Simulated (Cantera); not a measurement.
## Reactions in the system Cr-H-N-O

Standard-state values (1 bar) from the NASA 1993 polynomials, evaluated with Cantera. Values are per mole of reaction as written; species without (g) are pure solids or liquids, kept so even where they would boil at 1 bar.

2 CrN + 5 H₂O₂(g) = 2 NO(g) + Cr₂O₃ + 5 H₂O(g)

```csv
T (K),ΔH° (kJ),ΔS° (J/K),ΔG° (kJ),log10 K
300,-1245.5,198.6,-1305.1,227.23
1000,-1246.9,202.0,-1448.8,75.68
1100,-1248.6,200.3,-1469.0,69.75
1200,-1250.4,198.8,-1488.9,64.81
1300,-1252.2,197.3,-1508.7,60.62
1400,-1254.1,195.9,-1528.4,57.02
1500,-1256.0,194.6,-1547.9,53.90
1600,-1257.9,193.4,-1567.3,51.17
1700,-1259.8,192.2,-1586.6,48.75
```
